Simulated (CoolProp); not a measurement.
A single-stage vapour-compression cycle with the fluid: evaporating at 316.15 K (dew point), condensing at 385.15 K (bubble point), superheat 0 K, subcooling 0 K, compressor efficiency 0.8, no pressure losses. The same conditions are run with several fluids, on thermodynamics alone (safety and materials aside).

Model: reference Helmholtz-energy equation of state of each fluid (R245fa: Akasaka 2015; n-pentane: Thol 2019; R1234ze(Z): Akasaka 2019; acetone: Lemmon 2006; R365MFC: Lemmon 2016; propyne: Polt 1992), in CoolProp. The equations of Platzer and Polt are older, rougher fits.

Q: Rank R245fa, n-pentane, R1234ze(Z), acetone, R365MFC, propyne by cooling COP, highest first.

A: acetone (2.92), n-pentane (2.29), R1234ze(Z) (2.18), R365MFC (2.14), propyne (2.08), R245fa (2.04)

```tsv
fluid	pressure ratio	discharge temperature (K)	refrigerating effect (kJ/kg)	volumetric capacity (kJ/m³)
R245fa	5.93	385.1	77.8	1200
n-pentane	6.03	385.1	172	637
R1234ze(Z)	5.45	389.0	92.6	1430
acetone	7.91	409.1	356	520
R365MFC	6.93	385.1	83.0	551
propyne	4.38	409.2	217	3730
```

The compression ends wet for: R245fa; n-pentane; R365MFC.
